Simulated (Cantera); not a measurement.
A freely propagating, adiabatic, planar premixed flame of CH₄ : O₂ : N₂ = 1 : 1.54 : 4.77 (molar parts), equivalence ratio 1.3, unburnt at 400 K and 6.60 bar; mixture-averaged transport, grid criteria slope 0.08 and curve 0.16, no radiation.

Detailed kinetics in Cantera: GRI-Mech 3.0 (53 species, 325 reactions). Burning velocities carry a grid error of a few per cent, more on coarse grids.

Task: What does this change do: inlet temperature 400 to 625 K?

Result: 
```csv
quantity,before,after
laminar burning velocity,28.6 cm/s,78.6 cm/s
thermal thickness,0.116 mm,0.0753 mm
peak x(C₂H₄),0.00178,0.00183
peak x(CH₂CO),0.000442,0.000461
peak x(O),0.000136,0.000412
peak x(H₂O₂),5.82e-5,4.29e-5
```
